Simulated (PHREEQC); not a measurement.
PHREEQC input (ion-association model, wateq4f.dat):

```
SOLUTION 1
  temp 25
  units mol/kgw
  pH 7 charge
  S(6) 0.104
  Ni 0.011
  Cl 4.5e-05
  K 4.5e-05
  C(4) 1 CO2(g) -3.4
END
```

Output (species under 1e-10 mol/kgw left out):

```
Initial solution 1.

-----------------------------Solution composition------------------------------

	Elements           Molality       Moles

	C(4)              1.309e-05   1.309e-05  Equilibrium with CO2(g)
	Cl                4.500e-05   4.500e-05
	K                 4.500e-05   4.500e-05
	Ni                1.100e-02   1.100e-02
	S(6)              1.040e-01   1.040e-01

----------------------------Description of solution----------------------------

                                       pH  =   1.063      Charge balance
                                       pe  =   4.000
                        Activity of water  =   0.996
                 Ionic strength (mol/kgw)  =   1.518e-01
                       Mass of water (kg)  =   1.000e+00
                 Total alkalinity (eq/kg)  =  -1.860e-01
                       Total CO2 (mol/kg)  =   1.309e-05
                       Temperature (°C)  =  25.00
                  Electrical balance (eq)  =  -2.520e-10
 Percent error, 100*(Cat-|An|)/(Cat+|An|)  =  -0.00
                               Iterations  =  10
                                  Total H  = 1.111984e+02
                                  Total O  = 5.592224e+01

----------------------------Distribution of species----------------------------

                                               Log       Log       Log    mole V
   Species          Molality    Activity  Molality  Activity     Gamma  cm³/mol

   H+              1.071e-01   8.657e-02    -0.970    -1.063    -0.092      0.00
   H2O             5.551e+01   9.963e-01     1.744    -0.002     0.000     18.07
C(4)          1.309e-05
   CO2             1.309e-05   1.355e-05    -4.883    -4.868     0.015     (0)
Cl            4.500e-05
   Cl-             4.472e-05   3.278e-05    -4.349    -4.484    -0.135     (0)
   NiCl+           2.752e-07   2.089e-07    -6.560    -6.680    -0.120     (0)
K             4.500e-05
   K+              4.297e-05   3.149e-05    -4.367    -4.502    -0.135     (0)
   KSO4-           2.034e-06   1.552e-06    -5.692    -5.809    -0.117     (0)
Ni            1.100e-02
   Ni+2            7.645e-03   2.537e-03    -2.117    -2.596    -0.479     (0)
   NiSO4           3.351e-03   3.470e-03    -2.475    -2.460     0.015     (0)
   Ni(SO4)2-2      3.939e-06   1.307e-06    -5.405    -5.884    -0.479     (0)
   NiCl+           2.752e-07   2.089e-07    -6.560    -6.680    -0.120     (0)
S(6)          1.040e-01
   HSO4-           7.893e-02   5.904e-02    -1.103    -1.229    -0.126     (0)
   SO4-2           2.171e-02   7.015e-03    -1.663    -2.154    -0.491     (0)
   NiSO4           3.351e-03   3.470e-03    -2.475    -2.460     0.015     (0)
   Ni(SO4)2-2      3.939e-06   1.307e-06    -5.405    -5.884    -0.479     (0)
   KSO4-           2.034e-06   1.552e-06    -5.692    -5.809    -0.117     (0)

------------------------------Saturation indices-------------------------------

  Phase               SI** log IAP   log K(298 K,   1 atm)

  Bunsenite       -12.92     -0.47   12.45  NiO
  CO2(g)           -3.40     -4.87   -1.47  CO2
  H2(g)           -10.13    -13.28   -3.15  H2
  H2O(g)           -1.51     -0.00    1.51  H2O
  Morenosite       -2.40     -4.76   -2.36  NiSO4:7H2O
  Ni(OH)2         -11.27     -0.47   10.80  Ni(OH)2
  Ni4(OH)6SO4     -38.17     -6.17   32.00  Ni4(OH)6SO4
  O2(g)           -62.94    -65.83   -2.89  O2
  Retgersite       -2.72     -4.76   -2.04  NiSO4:6H2O

**For a gas, SI = log10(fugacity). Fugacity = pressure * phi / 1 atm.
  For ideal gases, phi = 1.
```

Precipitation was switched off in this run. Species that the database lacks are ignored. Rows of some solids may be left out of the saturation table. The pe isn't typed and stays at its default of 4, so the indices of metals, sulfur and redox gases mean little.
